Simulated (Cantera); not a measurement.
Mixture: C₂H₄ : O₂ : N₂ = 1 : 2.73 : 10.3 (molar parts), equivalence ratio 1.1, at 5.00 bar, adiabatic and at constant volume. Ignition delay is the time to a rise of 400 K.

Model: GRI-Mech 3.0 (53 species, 325 reactions), integrated in Cantera. GRI-Mech 3.0 was tuned for natural gas; its chemistry of ethylene as a main component is partial and can be far from experiment.

Q: At T0 = 1573 K, what is the delay, and which 7 reactions control it most (d ln τ / d ln k, from doubling and halving each rate constant)?

A: The delay is 5.36 µs.
```json
[
 {"reaction": "C2H3 + O2 <=> CH2CHO + O", "d ln τ / d ln k": "-0.56", "faster rate": "shortens it"},
 {"reaction": "C2H4 + O <=> CH2CHO + H", "d ln τ / d ln k": "-0.46", "faster rate": "shortens it"},
 {"reaction": "H + O2 <=> O + OH", "d ln τ / d ln k": "-0.40", "faster rate": "shortens it"},
 {"reaction": "C2H4 + O <=> CH3 + HCO", "d ln τ / d ln k": "0.38", "faster rate": "lengthens it"},
 {"reaction": "C2H3 + O2 <=> CH2O + HCO", "d ln τ / d ln k": "0.34", "faster rate": "lengthens it"},
 {"reaction": "HCO + M <=> CO + H + M", "d ln τ / d ln k": "-0.18", "faster rate": "shortens it"},
 {"reaction": "C2H4 + OH <=> C2H3 + H2O", "d ln τ / d ln k": "-0.16", "faster rate": "shortens it"}
]
```
